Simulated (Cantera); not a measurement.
Adiabatic ignition

An adiabatic, constant-pressure homogeneous reactor starts with C2H4 : O2 : N2 = 1 : 4.55 : 17.1 (molar parts), equivalence ratio 0.66, at 1775 K and 3.70 bar.

Model: GRI-Mech 3.0 (53 species, 325 reactions), integrated in Cantera. GRI-Mech 3.0 was tuned for natural gas; its chemistry of ethylene as a main component is partial and can be far from experiment.

```csv
t (s),T (K),x C2H4,x O2,x CH4,x C2H2,x NO,x H2,x HO2
1.00e-6,1775,0.0441,0.201,4.51e-8,4.23e-5,<1e-12,4.46e-5,3.48e-6
3.35e-6,1821,0.0326,0.188,0.000185,0.00141,1.28e-8,0.00469,0.00128
1.12e-5,2573,<1e-12,0.0747,<1e-12,<1e-12,0.000159,0.00724,1.39e-5
3.77e-5,2811,<1e-12,0.0722,<1e-12,<1e-12,0.00122,0.00457,1.49e-5
0.000126,2862,<1e-12,0.0697,<1e-12,<1e-12,0.00503,0.00392,1.67e-5
0.000423,2852,<1e-12,0.0659,<1e-12,<1e-12,0.0134,0.00390,1.57e-5
0.00142,2844,<1e-12,0.0628,<1e-12,<1e-12,0.0201,0.00389,1.50e-5
0.00475,2844,<1e-12,0.0626,<1e-12,<1e-12,0.0206,0.00389,1.49e-5
0.0159,2844,<1e-12,0.0626,<1e-12,<1e-12,0.0206,0.00389,1.49e-5
0.0534,2844,<1e-12,0.0626,<1e-12,<1e-12,0.0206,0.00389,1.49e-5
0.179,2844,<1e-12,0.0626,<1e-12,<1e-12,0.0206,0.00389,1.49e-5
0.600,2844,<1e-12,0.0626,<1e-12,<1e-12,0.0206,0.00389,1.49e-5
```
x: mole fraction; the columns are a selection and need not sum to one.

The time of steepest temperature rise is 4.47 µs and the temperature at 0.600 s is 2844 K. The equilibrium temperature is 2844 K, the x(C2H4) at 0.600 s is <1e-12 (gas-phase equilibrium <1e-12) and the x(O2) at 0.600 s is 0.0626 (gas-phase equilibrium 0.0626). The x(CH4) at 0.600 s is <1e-12 (gas-phase equilibrium <1e-12).
